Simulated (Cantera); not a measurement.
Standard-state values (1 bar) from the NASA 1993 polynomials, evaluated with Cantera. Values are per mole of reaction as written; species without (g) are pure solids or liquids, kept so even where they would boil at 1 bar. ZrN: taken at fixed stoichiometry.

3 N₂(g) + 6 ZrO₂ = 6 ZrN + 4 O₃(g)

| T (K) | ΔH° (kJ) | ΔS° (J/K) | ΔG° (kJ) | log10 K |
|---|---|---|---|---|
| 1498 | 4904.6 | 257.7 | 4518.6 | -157.56 |
| 1548 | 4905.9 | 258.5 | 4505.7 | -152.03 |
| 1598 | 4907.5 | 259.5 | 4492.8 | -146.85 |
| 1648 | 4909.3 | 260.6 | 4479.8 | -141.99 |
| 1698 | ? | ? | ? | ? |
| 1748 | 4913.7 | 263.2 | 4453.6 | -133.08 |
| 1798 | ? | ? | ? | ? |
| 1848 | 4919.4 | 266.4 | 4427.1 | -125.13 |

Problem. What belongs in the gaps?

Solution. 
- 1698, ΔH° (kJ): 4911.4
- 1698, ΔS° (J/K): 261.9
- 1698, ΔG° (kJ): 4466.7
- 1698, log10 K: -137.40
- 1798, ΔH° (kJ): 4916.4
- 1798, ΔS° (J/K): 264.8
- 1798, ΔG° (kJ): 4440.4
- 1798, log10 K: -129.00
